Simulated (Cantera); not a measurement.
Source: NASA polynomial tables (part measured, part estimated), evaluated in Cantera. Values are per mole of reaction as written; species without (g) are pure solids or liquids, kept so even where they would boil at 1 bar.

Between 300 and 1200 K, where is each reaction favourable under standard conditions?
- TiCl4(g) + TiO2 ⇌ O2(g) + 2 TiCl2
- 2 TiCl3(g) + 5 TiOCl2(g) ⇌ Ti3O5 + 4 TiCl4(g)


- TiCl4(g) + TiO2 ⇌ O2(g) + 2 TiCl2: ΔG° is 685 kJ at 300 K and 695 kJ at 1200 K; it stays positive (K < 1). ΔH° is 695 kJ and ΔS° 0 J/K at 1200 K.
- 2 TiCl3(g) + 5 TiOCl2(g) ⇌ Ti3O5 + 4 TiCl4(g): ΔG° is -1498 kJ at 300 K and -934 kJ at 1200 K; it stays negative (K > 1). ΔH° is -1647 kJ and ΔS° -594 J/K at 1200 K.
